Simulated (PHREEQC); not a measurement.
Sulfide liquor: speciation

A solution holds 47 mmol/kgw NH4HS, 0.22 mmol/kgw NaHCO3 and 0.37 mmol/kgw NaAsO2, at 85 °C. Closed to the air; pH follows from the charge balance.

Model: ion-association model, wateq4f.dat, run in PHREEQC.

```yaml
pH: 7.14
ionic_strength: 0.0393 mol/kgw
total_alkalinity: 47.6 meq/kg
```

```csv
species,molality,activity,log γ
HS-,0.0387,0.0313,-0.093
NH4+,0.0387,0.0315,-0.089
NH3,0.00830,0.00830,0.000
H2S,0.00754,0.00761,0.004
Na+,0.000590,0.000483,-0.087
AsS(OH)(HS)-,0.000369,0.000303,-0.086
HCO3-,0.000194,0.000160,-0.084
CO2,2.58e-5,2.61e-5,0.004
OH-,5.22e-6,4.22e-6,-0.093
S-2,3.55e-6,1.61e-6,-0.343
CO3-2,3.59e-7,1.65e-7,-0.336
As3S4(HS)2-,2.77e-7,2.28e-7,-0.086
H+,8.45e-8,7.17e-8,-0.071
NaHCO3,4.29e-8,4.33e-8,0.004
NaCO3-,2.24e-8,1.85e-8,-0.084
```

Precipitation was switched off in this run. Away from 25 °C the constants follow the database's enthalpies or fits; those with neither stay at their 25 °C values. The polysulfide entries of wateq4f.dat were taken out for this run.
